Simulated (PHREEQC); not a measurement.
0.44 mol of Pyrite (FeS2) reacts with 1 kg of water holding 0.058 mol Na2CO3 at 25 °C by the database's rate law, with log area -0.1 (m² per mol), exponents 0.67, 0.5 (O2) and -0.11 (H+). O2 is buffered at 0.21 atm. The system is closed to CO2. No other solid was allowed to form.

Base run: PHREEQC, ion-association model, phreeqc.dat. Each further column changes one thing. The table gives pH.

```tsv
time (s)	base	surface area ten times larger
10000	11.20	11.17
15800	11.20	11.16
25100	11.20	11.13
63100	11.18	11.02
100000	11.17	10.92
158000	11.16	10.79
398000	11.08	10.42
631000	11.02	10.19
1000000	10.92	9.93
1580000	10.79	9.58
2510000	10.62	9.03
6310000	10.19	6.85
1.00e7	9.93	6.29
```

In at least one series the solution becomes supersaturated in solids that the run did not let form, among them Hematite.
